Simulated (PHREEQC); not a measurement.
Part of a PHREEQC output (ion-association model, phreeqc.dat) (species under 1e-09 mol/kgw left out):

```
Initial solution 1.

-----------------------------Solution composition------------------------------

	Elements           Molality       Moles

	Ca                5.300e-02   5.300e-02
	Cl                1.089e-01   1.089e-01
	Na                1.130e-02   1.130e-02
	P                 4.200e-03   4.200e-03

----------------------------Description of solution----------------------------

                                       pH  =   7.510      Charge balance
                                       pe  =   4.000
    Specific Conductance (µS/cm,  25°C)  = 11025
                        Density (g/cm³)  =   1.00253
                               Volume (L)  =   1.00411
                        Activity of water  =   0.997
                 Ionic strength (mol/kgw)  =   1.621e-01
                       Mass of water (kg)  =   1.000e+00
                 Total alkalinity (eq/kg)  =   4.200e-03
                       Temperature (°C)  =  25.00
                  Electrical balance (eq)  =   1.648e-14
 Percent error, 100*(Cat-|An|)/(Cat+|An|)  =   0.00
                               Iterations  =  11
                                  Total H  = 1.110166e+02
                                  Total O  = 5.552302e+01

----------------------------Distribution of species----------------------------

                                               Log       Log       Log    mole V
   Species          Molality    Activity  Molality  Activity     Gamma  cm³/mol

   OH-             4.508e-07   3.263e-07    -6.346    -6.486    -0.140     -3.58
   H+              3.838e-08   3.093e-08    -7.416    -7.510    -0.094      0.00
   H2O             5.551e+01   9.970e-01     1.744    -0.001     0.000     18.07
Ca            5.300e-02
   Ca+2            4.994e-02   1.701e-02    -1.302    -1.769    -0.468    -17.28
   CaHPO4          2.693e-03   2.796e-03    -2.570    -2.554     0.016     (0)
   CaPO4-          2.818e-04   2.139e-04    -3.550    -3.670    -0.120     (0)
   CaH2PO4+        8.564e-05   6.499e-05    -4.067    -4.187    -0.120     (0)
   CaOH+           1.204e-07   9.101e-08    -6.919    -7.041    -0.122     (0)
Cl            1.089e-01
   Cl-             1.089e-01   7.962e-02    -0.963    -1.099    -0.136     18.42
Na            1.130e-02
   Na+             1.129e-02   8.565e-03    -1.947    -2.067    -0.120     -0.99
   NaHPO4-         6.596e-06   5.006e-06    -5.181    -5.301    -0.120     45.14
P             4.200e-03
   CaHPO4          2.693e-03   2.796e-03    -2.570    -2.554     0.016     (0)
   HPO4-2          9.359e-04   2.997e-04    -3.029    -3.523    -0.494      8.11
   CaPO4-          2.818e-04   2.139e-04    -3.550    -3.670    -0.120     (0)
   H2PO4-          1.968e-04   1.493e-04    -3.706    -3.826    -0.120     33.74
   CaH2PO4+        8.564e-05   6.499e-05    -4.067    -4.187    -0.120     (0)
   NaHPO4-         6.596e-06   5.006e-06    -5.181    -5.301    -0.120     45.14
   PO4-3           7.066e-08   4.369e-09    -7.151    -8.360    -1.209    -20.25

------------------------------Saturation indices-------------------------------

  Phase               SI** log IAP   log K(298 K,   1 atm)

  H2(g)           -23.07    -26.17   -3.10  H2
  H2O(g)           -1.50     -0.00    1.50  H2O
  Halite           -4.74     -3.17    1.57  NaCl
  Hydroxyapatite   14.04     10.62   -3.42  Ca5(PO4)3OH
  O2(g)           -37.15    -40.04   -2.89  O2

**For a gas, SI = log10(fugacity). Fugacity = pressure * phi / 1 atm.
  For ideal gases, phi = 1.
```

Question: What share of the Ca does its main species hold, and what mean charge does dissolved Ca carry?

Answer: Ca+2 holds 94 % of the Ca; over all its species the charge per Ca is 1.88.

No solid was allowed to form. The solution is supersaturated, for example in Hydroxyapatite, so a real one may precipitate; this is no full list. Complexes and solids missing from the database can't appear. Rows of some solids may be left out of the saturation table. The pe isn't typed and stays at its default of 4, so the indices of metals, sulfur and redox gases mean little.
